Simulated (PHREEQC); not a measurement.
A solution holds 0.028 mol HF, 0.00067 mol KF and 0.034 mol (NH4)2SiF6 per kg of water, at 20 °C. Closed to the air; pH follows from the charge balance.

Computed with PHREEQC (ion-association model, wateq4f.dat).

Question: Give the saturation index SI = log(IAP/K) of SiO2(a) (SiO2), Chalcedony (SiO2), Quartz (SiO2), before anything precipitates. Which could form?

Answer: SiO2(a) -5.42; Chalcedony -4.56; Quartz -4.11. All of them are undersaturated. (pH 2.40.)

SiF6-2 is the database's only silicon fluoride.

A positive SI says that a solid can form, not how fast.
